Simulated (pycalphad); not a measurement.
An equivalent pycalphad script:

```python
from pycalphad import Database, equilibrium, calculate, variables as v
import numpy as np
db = Database('COST507.tdb')
comps = ['AL', 'SI', 'C', 'VA']
phases = ['AL4C3', 'AL4SIC4', 'AL8SIC7', 'CSI', 'DIAMOND_A4', 'FCC_A1', 'GRAPHITE', 'LIQUID']
eq = equilibrium(db, comps, phases, {v.X('SI'): 0.1033, v.X('C'): 0.0406, v.T: np.arange(1850, 499, -75), v.P: 101325, v.N: 1}, output=['HM', 'SM'])
```

CALPHAD calculation (pycalphad, COST 507 light-alloy database (1999)), 1 atm. The data set is of 1999 and partly superseded. Phase fractions are per mole of atoms.

Results at three of the temperatures:

```
T = 1700.00 K, P = 101325 Pa, N = 1 mol of atoms
G = -101853 J/mol, H = 50929 J/mol, S = 89.87 J/(mol K)  (SER reference)
chemical potentials (J/mol): Al -102464, Si -110808, C -66197
phase             fraction      x(Al)      x(Si)       x(C)
LIQUID              0.9076     0.8857     0.1132     0.0011
AL4C3               0.0924     0.5650     0.0064     0.4286
```

```
T = 875.00 K, P = 101325 Pa, N = 1 mol of atoms
G = -35468 J/mol, H = 25015 J/mol, S = 69.12 J/(mol K)  (SER reference)
chemical potentials (J/mol): Al -34628, Si -27448, C -73580
phase             fraction      x(Al)      x(Si)       x(C)
LIQUID              0.9087     0.8975     0.1025   4.48e-11
AL4SIC4             0.0913     0.4444     0.1111     0.4444
```

```
T = 800.00 K, P = 101325 Pa, N = 1 mol of atoms
G = -31105 J/mol, H = 10648 J/mol, S = 52.19 J/(mol K)  (SER reference)
chemical potentials (J/mol): Al -30239, Si -21475, C -73875
phase             fraction      x(Al)      x(Si)       x(C)
FCC_A1              0.8235     0.9902     0.0098   2.74e-13
AL4SIC4             0.0913     0.4444     0.1111     0.4444
DIAMOND_A4          0.0851    3.3e-07     1.0000   1.94e-11
```

Changes of the phase set, refined by bisection:

| T (K) | phases above | phases below |
|---|---|---|
| 1643.2 | AL4C3 + liquid | AL4C3 + AL8SIC7 + liquid |
| 1611.0 | AL4C3 + AL8SIC7 + liquid | AL8SIC7 + liquid |
| 1126.2 | AL8SIC7 + liquid | AL4SIC4 + AL8SIC7 + liquid |
| 1075.9 | AL4SIC4 + AL8SIC7 + liquid | AL4SIC4 + liquid |
| 864.2 | AL4SIC4 + liquid | AL4SIC4 + fcc + liquid |
| 850.1 | AL4SIC4 + fcc + liquid | AL4SIC4 + diamond (Si) + fcc |
| 698 ± 1 | AL4SIC4 + diamond (Si) + fcc | AL8SIC7 + diamond (Si) + fcc |

Database names, with the compositions (at.%) that they take in these runs: AL4C3: Al 56 C 43 Si 1; AL8SIC7: Al 50 C 44 Si 6; AL4SIC4: Al 44 C 44 Si 11. FCC_A1 is fcc; DIAMOND_A4 is diamond (Si).
